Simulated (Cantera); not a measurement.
What does this Cantera script print?

```python
import numpy as np
import cantera as ct

gas_names = [...]  # 139 gases of nasa_gas.yaml made of C, H, N, O, Ti
cond_names = """
    C(gr) C6H6(L) C7H8(L) C8H18(L),n-octa H2O(s) H2O(L) Ti(a) Ti(b) Ti(L) TiC(s) TiC(L) TiN(s) TiN(L)
    TiO(a) TiO(b) TiO(L) TiO2(ru) TiO2(L) Ti2O3(a) Ti2O3(b) Ti2O3(L) Ti3O5(a) Ti3O5(b) Ti3O5(L) Ti4O7(s)
    Ti4O7(L)
""".split()


# ... load() reads the species with a 1 bar reference pressure and builds the phases ...
atoms = {
    'Ti(NMe2)4': {'Ti': 1, 'C': 8, 'H': 24, 'N': 4},
    'H2O': {'H': 2, 'O': 1},
}
top_T = {'C(gr)': 4500}  # K; cautious upper limits of use, not melting points


# ... equilibrate(T, P, feed) seeds the gas with the atoms and calls Mixture.equilibrate('TP', solver="vcs", rtol=1e-11, max_steps=5000) ...
results = []
feed = {'Ti(NMe2)4': 1, 'H2O': 0.18}  # mol
P = 12000  # Pa
for T in [1023, 1073, 1123, 1173, 1223, 1273, 1323, 1373, 1423, 1473, 1523, 1573, 1623]:
    mix = equilibrate(T, P, feed)
    results.append((T, P, feed, dict(zip(mix.species_names, mix.species_moles))))
    x = sorted(zip(gas.X, gas.species_names), reverse=True)
    print(f"T = {T:g} K  P = {P:g} Pa  gas = {mix.phase_moles(0):.4g} mol")
    print("   x: " + "  ".join(f"{s} {v:.3e}" for v, s in x if v > 1e-05))
    print("   condensed (mol): " + ("  ".join(f"{mix.phase(i).name} {mix.phase_moles(i):.4g}"
          for i in range(1, mix.n_phases) if mix.phase_moles(i) > 1e-12) or "none"))
```

It prints:

```
T = 1023 K  P = 12000 Pa  gas = 13.67 mol
   x: H2 8.772e-01  N2 1.121e-01  CH4 6.927e-03  CO 3.662e-03  H2O 1.055e-04  NH3 1.655e-05
   condensed (mol): C(gr) 7.855  TiN(s) 0.9358  TiO2(ru) 0.06425
T = 1073 K  P = 12000 Pa  gas = 13.77 mol
   x: H2 8.760e-01  N2 1.098e-01  CO 9.858e-03  CH4 4.231e-03  H2O 1.347e-04  NH3 1.207e-05
   condensed (mol): C(gr) 7.806  TiN(s) 0.9758  Ti4O7(s) 0.006051
T = 1123 K  P = 12000 Pa  gas = 13.82 mol
   x: H2 8.757e-01  N2 1.085e-01  CO 1.293e-02  CH4 2.701e-03  H2O 8.968e-05
   condensed (mol): C(gr) 7.784  TiN(s) 1
T = 1173 K  P = 12000 Pa  gas = 13.83 mol
   x: H2 8.768e-01  N2 1.084e-01  CO 1.296e-02  CH4 1.795e-03  H2O 4.841e-05  HCN 1.692e-05
   condensed (mol): C(gr) 7.796  TiN(s) 1
T = 1223 K  P = 12000 Pa  gas = 13.84 mol
   x: H2 8.774e-01  N2 1.083e-01  CO 1.298e-02  CH4 1.231e-03  HCN 2.950e-05  H2O 2.745e-05
   condensed (mol): C(gr) 7.803  TiN(s) 1
T = 1273 K  P = 12000 Pa  gas = 13.85 mol
   x: H2 8.778e-01  N2 1.083e-01  CO 1.298e-02  CH4 8.685e-04  HCN 4.922e-05  H2O 1.627e-05
   condensed (mol): C(gr) 7.807  TiN(s) 1
T = 1323 K  P = 12000 Pa  gas = 13.85 mol
   x: H2 8.780e-01  N2 1.083e-01  CO 1.299e-02  CH4 6.289e-04  HCN 7.897e-05  H2O 1.003e-05
   condensed (mol): C(gr) 7.81  TiN(s) 1
T = 1373 K  P = 12000 Pa  gas = 13.85 mol
   x: H2 8.782e-01  N2 1.082e-01  CO 1.299e-02  CH4 4.660e-04  HCN 1.224e-04
   condensed (mol): C(gr) 7.812  TiN(s) 1
T = 1423 K  P = 12000 Pa  gas = 13.86 mol
   x: H2 8.783e-01  N2 1.082e-01  CO 1.299e-02  CH4 3.525e-04  HCN 1.838e-04  H 1.797e-05
   condensed (mol): C(gr) 7.813  TiN(s) 1
T = 1473 K  P = 12000 Pa  gas = 13.86 mol
   x: H2 8.783e-01  N2 1.081e-01  CO 1.299e-02  CH4 2.718e-04  HCN 2.683e-04  H 3.423e-05
   condensed (mol): C(gr) 7.812  TiN(s) 1
T = 1523 K  P = 12000 Pa  gas = 13.86 mol
   x: H2 8.783e-01  N2 1.080e-01  CO 1.299e-02  HCN 3.821e-04  CH4 2.132e-04  H 6.253e-05  C2H2,acetylene 1.038e-05
   condensed (mol): C(gr) 7.811  TiN(s) 1
T = 1573 K  P = 12000 Pa  gas = 14.36 mol
   x: H2 8.476e-01  N2 1.390e-01  CO 1.253e-02  HCN 5.927e-04  CH4 1.582e-04  H 1.081e-04  C2H2,acetylene 1.750e-05  HNC 1.254e-05
   condensed (mol): C(gr) 6.809  TiC(s) 1
T = 1623 K  P = 12000 Pa  gas = 14.36 mol
   x: H2 8.474e-01  N2 1.389e-01  CO 1.253e-02  HCN 8.079e-04  H 1.837e-04  CH4 1.278e-04  C2H2,acetylene 2.953e-05  HNC 1.972e-05
   condensed (mol): C(gr) 6.805  TiC(s) 1
```

These are equilibrium values from Cantera (NASA tables, ideal gas, pure condensed phases), not measurements of a reactor. The feed counts by its element totals alone. Mutual solubility and eutectic melting of coexisting phases are not modelled. TiN, TiC: taken at fixed stoichiometry. Condensed phases not in the tables: Magnéli phases beyond Ti4O7, solid solutions among these carbides, nitrides and lower oxides.
